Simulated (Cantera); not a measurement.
Reactions in the system H-Hg-N-O

Source: NASA polynomial tables (part measured, part estimated), evaluated in Cantera. Values are per mole of reaction as written; species without (g) are pure solids or liquids, kept so even where they would boil at 1 bar.

NO(g) + 4 Hg(g) + 3 OH(g) ⇌ NH3(g) + 4 HgO

```tsv
T (K)	ΔH° (kJ)	ΔS° (J/K)	ΔG° (kJ)	log10 K
300	-863.9	-987.9	-567.5	98.81
600	-852.8	-964.2	-274.3	23.88
625	-851.3	-961.7	-250.2	20.91
650	-849.7	-959.2	-226.2	18.18
675	-848.0	-956.8	-202.2	15.65
700	-846.4	-954.3	-178.3	13.31
725	-844.6	-951.9	-154.5	11.13
750	-842.8	-949.4	-130.8	9.11
775	-841.0	-947.0	-107.0	7.21
```
